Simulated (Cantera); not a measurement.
**Dilute partial oxidation**

An isothermal, constant-pressure homogeneous reactor starts with C2H6 : O2 : N2 = 0.0021 : 0.0058 : 1 (molar parts), equivalence ratio 1.3, at 1548 K and 12800 Torr.

Cantera simulation using GRI-Mech 3.0 (53 species, 325 reactions); the numbers are that mechanism's predictions, not measurements. The pressure lies above the range GRI-Mech 3.0 was tuned for (to about 10 atm).

```
t (s)       x C2H6      x O2     x HCO    x C2H2    x C2H4     x CO
--------  --------  --------  --------  --------  --------  -------
0.000300   1.98e-8  0.000466   1.39e-8   1.70e-6   2.48e-7  0.00314
0.000944  3.70e-12   3.57e-6   1.38e-9   1.50e-9  2.37e-11  0.00212
0.00297   1.86e-12   2.12e-7  2.44e-10   1.32e-9  1.35e-11  0.00197
0.00935     <1e-12   2.97e-8  6.24e-11   1.29e-9  7.57e-12  0.00191
0.0294      <1e-12   4.89e-9  2.12e-11   1.26e-9  5.17e-12  0.00187
0.0926      <1e-12  3.75e-10  1.30e-11   1.21e-9  4.74e-12  0.00183
0.292       <1e-12  1.53e-11  1.23e-11   1.09e-9  4.37e-12  0.00178
0.917       <1e-12  1.22e-11  1.15e-11  7.91e-10  3.21e-12  0.00176
2.89        <1e-12  1.09e-11  1.09e-11  3.10e-10  1.25e-12  0.00176
9.09        <1e-12  1.07e-11  1.09e-11  1.69e-11    <1e-12  0.00176
28.6        <1e-12  1.07e-11  1.09e-11    <1e-12    <1e-12  0.00176
90.0        <1e-12  1.06e-11  1.09e-11    <1e-12    <1e-12  0.00176
```
x: mole fraction; the columns are a selection and need not sum to one.

Equilibrium at this temperature and pressure: C2H6 <1e-12, O2 1.06e-11, HCO 1.09e-11, C2H2 <1e-12, C2H4 <1e-12, CO 0.00176 (gas phase only).
